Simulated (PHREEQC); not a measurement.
PHREEQC input (Pitzer model, pitzer.dat):

```
SOLUTION 1
  temp 45
  units mol/kgw
  pH 7 charge
  Cl 2.6
  Ca 1.3
  B 0.0078
  Si 0.00019
END
```

Output (species under 1e-10 mol/kgw left out):

```
Initial solution 1.

-----------------------------Solution composition------------------------------

	Elements           Molality       Moles

	B                 7.800e-03   7.800e-03
	Ca                1.300e+00   1.300e+00
	Cl                2.600e+00   2.600e+00
	Si                1.900e-04   1.900e-04

----------------------------Description of solution----------------------------

                                       pH  =   4.697      Charge balance
                                       pe  =   4.000
    Specific Conductance (µS/cm,  45°C)  = 155089
                        Density (g/cm³)  =   1.09711
                               Volume (L)  =   1.04345
                        Activity of water  =   0.924
                 Ionic strength (mol/kgw)  =   3.900e+00
                       Mass of water (kg)  =   1.000e+00
                 Total alkalinity (eq/kg)  =   6.577e-15
                       Temperature (°C)  =  45.00
                  Electrical balance (eq)  =   3.105e-11
 Percent error, 100*(Cat-|An|)/(Cat+|An|)  =   0.00
                               Iterations  =  20
                         Gamma iterations  =   6
                      Osmotic coefficient  =   1.11925
                         Density of water  =   0.99021
                                  Total H  = 1.110366e+02
                                  Total O  = 5.553039e+01

----------------------------Distribution of species----------------------------

                                                    MacInnes  MacInnes
                                MacInnes       Log       Log       Log    mole V
   Species          Molality    Activity  Molality  Activity     Gamma  cm³/mol

   H+              1.206e-05   2.008e-05    -4.919    -4.697     0.221      0.00
   OH-             2.944e-08   1.857e-09    -7.531    -8.731    -1.200      2.69
   H2O             5.551e+01   9.242e-01     1.744    -0.034     0.000     18.19
B             7.800e-03
   B(OH)3          7.788e-03   1.250e-02    -2.109    -1.903     0.206     40.43
   CaB(OH)4+       9.054e-06   7.880e-06    -5.043    -5.103    -0.060     (0)
   B(OH)4-         2.937e-06   3.319e-07    -5.532    -6.479    -0.947     (0)
   B3O3(OH)4-      1.146e-08   3.377e-09    -7.941    -8.471    -0.531     (0)
Ca            1.300e+00
   Ca+2            1.300e+00   5.316e-01     0.114    -0.274    -0.388    -14.57
   CaB(OH)4+       9.054e-06   7.880e-06    -5.043    -5.103    -0.060     (0)
Cl            2.600e+00
   Cl-             2.600e+00   1.539e+00     0.415     0.187    -0.228     20.07
Si            1.900e-04
   H4SiO4          1.900e-04   3.527e-04    -3.721    -3.453     0.269     50.76
   H3SiO4-         3.020e-08   4.784e-09    -7.520    -8.320    -0.800     30.35

------------------------------Saturation indices-------------------------------

  Phase               SI** log IAP   log K(318 K,   1 atm)

  Boric_acid,s     -1.87     -1.90   -0.03  B(OH)3
  Chalcedony       -0.05     -3.38   -3.33  SiO2
  H2O(g)           -1.06     -0.03    1.03  H2O
  Portlandite     -12.55    -17.74   -5.19  Ca(OH)2
  Quartz            0.32     -3.38   -3.70  SiO2
  SiO2(a)          -0.88     -3.38   -2.50  SiO2

**For a gas, SI = log10(fugacity). Fugacity = pressure * phi / 1 atm.
  For ideal gases, phi = 1.
```

Precipitation was switched off in this run. In brines, pH and single-ion activities rest on the MacInnes convention. Constants without temperature data keep their 25 °C values here. Rows of some solids may be left out of the saturation table. The pe isn't typed and stays at its default of 4, so the indices of metals, sulfur and redox gases mean little. Solids whose constants lack an enthalpy keep their 25 °C log K in the table.
